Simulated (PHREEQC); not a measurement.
PHREEQC input (ion-association model, phreeqc.dat):

```
SOLUTION 1
  temp 25
  pressure 50
  units mmol/kgw
  pH 7 charge
  N(5) 20
  Mn(2) 10
  Cl 7.7
  Na 7.7
END
```

Output:

```
Initial solution 1.

-----------------------------Solution composition------------------------------

	Elements           Molality       Moles

	Cl                7.700e-03   7.700e-03
	Mn(2)             1.000e-02   1.000e-02
	N(5)              2.000e-02   2.000e-02
	Na                7.700e-03   7.700e-03

----------------------------Description of solution----------------------------

                                       pH  =   6.418      Charge balance
                                       pe  =   4.000
    Specific Conductance (µS/cm,  25°C)  = 2906
                        Density (g/cm³)  =   1.00095
                               Volume (L)  =   1.00129
                        Activity of water  =   0.999
                 Ionic strength (mol/kgw)  =   3.737e-02
                       Mass of water (kg)  =   1.000e+00
                 Total alkalinity (eq/kg)  =   7.322e-18
                       Temperature (°C)  =  25.00
                           Pressure (atm)  = 50.00
                  Electrical balance (eq)  =   2.338e-15
 Percent error, 100*(Cat-|An|)/(Cat+|An|)  =   0.00
                               Iterations  =   4
                                  Total H  = 1.110124e+02
                                  Total O  = 5.556622e+01

----------------------------Distribution of species----------------------------

                                               Log       Log       Log    mole V
   Species          Molality    Activity  Molality  Activity     Gamma  cm³/mol

   H+              4.408e-07   3.817e-07    -6.356    -6.418    -0.063      0.00
   OH-             3.331e-08   2.768e-08    -7.477    -7.558    -0.080     -3.74
   H2O             5.551e+01   9.992e-01     1.744    -0.000     0.000     18.03
Cl            7.700e-03
   Cl-             7.543e-03   6.284e-03    -2.122    -2.202    -0.079     18.25
   MnCl+           1.560e-04   1.313e-04    -3.807    -3.882    -0.075     -2.71
   MnCl2           3.102e-07   3.129e-07    -6.508    -6.505     0.004     85.89
   MnCl3-          7.261e-10   6.114e-10    -9.139    -9.214    -0.075     43.66
H(0)          1.931e-24
   H2              9.656e-25   9.739e-25   -24.015   -24.011     0.004     28.58
Mn(2)         1.000e-02
   Mn+2            9.838e-03   5.105e-03    -2.007    -2.292    -0.285    -18.57
   MnCl+           1.560e-04   1.313e-04    -3.807    -3.882    -0.075     -2.71
   Mn(NO3)2        5.498e-06   5.545e-06    -5.260    -5.256     0.004     41.06
   MnOH+           4.075e-07   3.432e-07    -6.390    -6.464    -0.075     (0)
   MnCl2           3.102e-07   3.129e-07    -6.508    -6.505     0.004     85.89
   MnCl3-          7.261e-10   6.114e-10    -9.139    -9.214    -0.075     43.66
   Mn(OH)3-        1.851e-18   1.559e-18   -17.733   -17.807    -0.075     (0)
N(5)          2.000e-02
   NO3-            1.999e-02   1.653e-02    -1.699    -1.782    -0.083     29.58
   Mn(NO3)2        5.498e-06   5.545e-06    -5.260    -5.256     0.004     41.06
Na            7.700e-03
   Na+             7.700e-03   6.478e-03    -2.114    -2.189    -0.075     -1.09
   NaOH            1.761e-20   1.776e-20   -19.754   -19.751     0.004     (0)
O(0)          0.000e+00
   O2              0.000e+00   0.000e+00   -44.406   -44.402     0.004     30.33

------------------------------Saturation indices-------------------------------

  Phase               SI** log IAP   log K(298 K,  50 atm)

  H2(g)           -20.89    -24.01   -3.13  H2
  H2O(g)           -1.49     -0.00    1.49  H2O
  Halite           -5.97     -4.39    1.58  NaCl
  Hausmannite      -8.55     52.47   61.02  Mn3O4
  Manganite        -4.36     20.96   25.32  MnOOH
  O2(g)           -41.48    -44.40   -2.92  O2
  Pyrochroite      -4.64     10.54   15.18  Mn(OH)2
  Pyrolusite       -9.97     31.38   41.35  MnO2:H2O

**For a gas, SI = log10(fugacity). Fugacity = pressure * phi / 1 atm.
  For ideal gases, phi = 1.
```

No solid was allowed to form. Under pressure, the constants of complexes without a molar volume in the database are unreliable. Rows of some solids may be left out of the saturation table. The pe isn't typed and stays at its default of 4, so the indices of metals, sulfur and redox gases mean little. Solids without a molar volume get a wrong pressure term in the table.
